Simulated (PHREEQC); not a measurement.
Predominance of Fe at 25 °C: total Fe 9e-08 mol/kgw, C(4) 0.0053, in an inert sodium salt; pH is set by adding NaOH or an inert acid, and the ionic strength runs from 0.12 to 0.56 mol/kgw over the map. No CO2 enters from the air. The second axis is log10 of total S(6) in mol/kgw; Fe is present as Fe(3), under 0.21 atm of O2. Solids allowed: Goethite, Jarosite-Na. Others were left out.  Each point names the form that holds most of the Fe.

Computed with PHREEQC (ion-association model, wateq4f.dat).

```
log total S(6) | pH from 2 to 12 in steps of 0.83
  -0.9 | B B A A A A A A A A A A A
 -1.23 | B B A A A A A A A A A A A
 -1.57 | B A A A A A A A A A A A A
  -1.9 | B A A A A A A A A A A A A
 -2.23 | B A A A A A A A A A A A A
 -2.57 | B A A A A A A A A A A A A
  -2.9 | C A A A A A A A A A A A A
 -3.23 | C A A A A A A A A A A A A
 -3.57 | C A A A A A A A A A A A A
  -3.9 | C A A A A A A A A A A A A
 -4.23 | C A A A A A A A A A A A A
 -4.57 | C A A A A A A A A A A A A
  -4.9 | C A A A A A A A A A A A A
```

Key: A = Goethite (solid), B = FeSO4+, C = Fe+3.

Phases and species missing from the database can't appear, and slow reactions may keep a real system off this map.
